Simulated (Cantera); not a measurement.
Charge: 1 mol acetone, 1.6 mol NH3, at 2075 °C and 65.0 bar.

Cantera equilibrium calculation (NASA polynomials, part measured and part estimated; ideal gas, pure solids and liquids). Candidate condensed phases: C, C6H6, C7H8, C8H18, H2O; 136 gas species. The feed counts by its element totals alone. The ideal-gas law is rough above about 30 bar. Rates play no part.

Base state: H2 0.728, CO 0.140, N2 0.105, HCN 0.0130, CH4 0.00674, C2H2 (acetylene) 0.00398, H 0.00131, HNC 0.00127 (mole fractions); condensed: C(graphite).

Task: What changes in the equilibrium state with this change: temperature from 2075 °C to 2202 °C?

Result: 
| species | before | after |
|---|---|---|
| H2 | 0.728 | 0.723 |
| CO | 0.140 | 0.139 |
| N2 | 0.105 | 0.102 |
| HCN | 0.0130 | 0.0180 |
| C4H2 | 8.94e-6 | 2.82e-5 |
| H | 0.00131 | 0.00237 |
| C2H2 (acetylene) | 0.00398 | 0.00703 |
| HNC | 0.00127 | 0.00205 |
| C3H4 (propyne) | 8.03e-6 | 1.23e-5 |
| C(graphite), mol | 1.79 | 1.71 |

Task: What changes in the equilibrium state with this change: pressure from 65.0 bar to 60.0 Pa?

Result: 
| species | before | after |
|---|---|---|
| H2 | 0.728 | 0.447 |
| H | 0.00131 | 0.337 |
| CO | 0.140 | 0.115 |
| HCN | 0.0130 | 0.00932 |
| N2 | 0.105 | 0.0871 |
| CH4 | 0.00674 | 2.34e-8 |
| C2H4 | 0.000243 | <1e-9 |
| H2O | 0.000240 | 1.13e-9 |
| C(graphite), mol | 1.79 | 1.86 |
